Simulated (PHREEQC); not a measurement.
PHREEQC input (ion-association model, wateq4f.dat):

```
SOLUTION 1
  temp 65
  units mol/kgw
  pH 7 charge
  N(5) 0.5
  Pb 0.25
  Cl 0.0052
  Ca 0.0026
END
```

Output (species under 1e-10 mol/kgw left out):

```
Initial solution 1.

-----------------------------Solution composition------------------------------

	Elements           Molality       Moles

	Ca                2.600e-03   2.600e-03
	Cl                5.200e-03   5.200e-03
	N(5)              5.000e-01   5.000e-01
	Pb                2.500e-01   2.500e-01

----------------------------Description of solution----------------------------

                                       pH  =   4.096      Charge balance
                                       pe  =   4.000
                        Activity of water  =   0.989
                 Ionic strength (mol/kgw)  =   4.846e-01
                       Mass of water (kg)  =   1.000e+00
                 Total alkalinity (eq/kg)  =   5.591e-16
                       Temperature (°C)  =  65.00
                  Electrical balance (eq)  =   8.485e-16
 Percent error, 100*(Cat-|An|)/(Cat+|An|)  =   0.00
                               Iterations  =   8
                                  Total H  = 1.110126e+02
                                  Total O  = 5.700632e+01

----------------------------Distribution of species----------------------------

                                               Log       Log       Log    mole V
   Species          Molality    Activity  Molality  Activity     Gamma  cm³/mol

   H+              1.066e-04   8.013e-05    -3.972    -4.096    -0.124      0.00
   OH-             2.418e-09   1.486e-09    -8.617    -8.828    -0.211     (0)
   H2O             5.551e+01   9.894e-01     1.744    -0.005     0.000     18.37
Ca            2.600e-03
   Ca+2            2.600e-03   6.108e-04    -2.585    -3.214    -0.629     (0)
Cl            5.200e-03
   PbCl+           3.693e-03   2.637e-03    -2.433    -2.579    -0.146     (0)
   Cl-             1.503e-03   9.393e-04    -2.823    -3.027    -0.204     (0)
   PbCl2           1.817e-06   2.031e-06    -5.741    -5.692     0.048     (0)
   PbCl3-          2.639e-09   1.884e-09    -8.579    -8.725    -0.146     (0)
N(5)          5.000e-01
   NO3-            3.671e-01   2.182e-01    -0.435    -0.661    -0.226     (0)
   PbNO3+          1.329e-01   9.493e-02    -0.876    -1.023    -0.146     (0)
Pb            2.500e-01
   PbNO3+          1.329e-01   9.493e-02    -0.876    -1.023    -0.146     (0)
   Pb+2            1.132e-01   2.942e-02    -0.946    -1.531    -0.585     (0)
   PbCl+           3.693e-03   2.637e-03    -2.433    -2.579    -0.146     (0)
   Pb2OH+3         9.666e-05   4.664e-06    -4.015    -5.331    -1.316     (0)
   PbOH+           9.919e-06   7.082e-06    -5.004    -5.150    -0.146     (0)
   PbCl2           1.817e-06   2.031e-06    -5.741    -5.692     0.048     (0)
   PbCl3-          2.639e-09   1.884e-09    -8.579    -8.725    -0.146     (0)
   Pb3(OH)4+2      5.955e-10   1.548e-10    -9.225    -9.810    -0.585     (0)

------------------------------Saturation indices-------------------------------

  Phase               SI** log IAP   log K(338 K,   1 atm)

  Cotunnite        -3.30     -7.59   -4.28  PbCl2
  H2(g)           -16.19    -19.49   -3.30  H2
  H2O(g)           -0.60     -0.00    0.60  H2O
  Litharge         -4.64      6.66   11.30  PbO
  Massicot         -4.80      6.66   11.46  PbO
  Minium          -28.62     36.16   64.78  Pb3O4
  O2(g)           -38.94    -42.02   -3.08  O2
  Pb(OH)2          -0.29      6.65    6.94  Pb(OH)2
  Pb2O(OH)2       -12.89     13.31   26.20  PbO:Pb(OH)2
  Pb2O3           -31.54     29.50   61.04  Pb2O3
  PbMetal         -13.84     -9.53    4.30  Pb
  PbO:0.3H2O       -6.33      6.65   12.98  PbO:0.33H2O
  Plattnerite     -20.32     22.84   43.17  PbO2
  Portlandite     -15.14      4.97   20.11  Ca(OH)2

**For a gas, SI = log10(fugacity). Fugacity = pressure * phi / 1 atm.
  For ideal gases, phi = 1.
```

No solid was allowed to form. At this temperature some constants are extrapolated from 25 °C, and those without enthalpy data are left unchanged. Rows of some solids may be left out of the saturation table. The pe isn't typed and stays at its default of 4, so the indices of metals, sulfur and redox gases mean little. Solids whose constants lack an enthalpy keep their 25 °C log K in the table.
